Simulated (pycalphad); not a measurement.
An equivalent pycalphad script:

```python
from pycalphad import Database, equilibrium, calculate, variables as v
import numpy as np
db = Database('COST507.tdb')
comps = ['B', 'N', 'VA']
phases = ['BETA_RHOMBO_B', 'BN_HP4', 'GAS', 'LIQUID']
eq = equilibrium(db, comps, phases, {v.X('N'): 0.0075, v.T: np.arange(3250, 499, -100), v.P: 101325, v.N: 1}, output=['HM', 'SM'])
```

Computed with pycalphad from the COST 507 light-alloy database (1999), at 1 atm. The database dates from 1999; later assessments differ in places, in temperatures and in the compounds included. Phase fractions are per mole of atoms. Diffusion is slow at the low end, where real alloys seldom reach equilibrium.

Results at three of the temperatures:

```
T = 3050.00 K, P = 101325 Pa, N = 1 mol of atoms
G = -128379 J/mol, H = 124047 J/mol, S = 82.76 J/(mol K)  (SER reference)
chemical potentials (J/mol): B -126625, N -360536
phase             fraction       x(B)       x(N)
LIQUID              0.9926     0.9999   0.000125
GAS                 0.0074     0.0020     0.9980
```

```
T = 1050.00 K, P = 101325 Pa, N = 1 mol of atoms
G = -18040 J/mol, H = 13644 J/mol, S = 30.18 J/(mol K)  (SER reference)
chemical potentials (J/mol): B -16183, N -263771
phase             fraction       x(B)       x(N)
BETA_RHOMBO_B       0.9850     1.0000       none
BN_HP4              0.0150     0.5000     0.5000
```

```
T = 950.00 K, P = 101325 Pa, N = 1 mol of atoms
G = -15145 J/mol, H = 11157 J/mol, S = 27.69 J/(mol K)  (SER reference)
chemical potentials (J/mol): B -13284, N -261497
phase             fraction       x(B)       x(N)
BETA_RHOMBO_B       0.9850     1.0000       none
BN_HP4              0.0150     0.5000     0.5000
```

Changes of the phase set, refined by bisection:

```json
[
 {"T (°C)": "2396.7", "phases above": "GAS + LIQUID", "phases below": "BN_HP4 + LIQUID"},
 {"T (°C)": "2074.8", "phases above": "BN_HP4 + LIQUID", "phases below": "BETA_RHOMBO_B + BN_HP4"}
]
```

Database names, with the compositions (at.%) that they take in these runs: BN_HP4: B 50 N 50. BETA_RHOMBO_B is β-boron. An entry "none" or "no" means that the model of the phase leaves that element out.
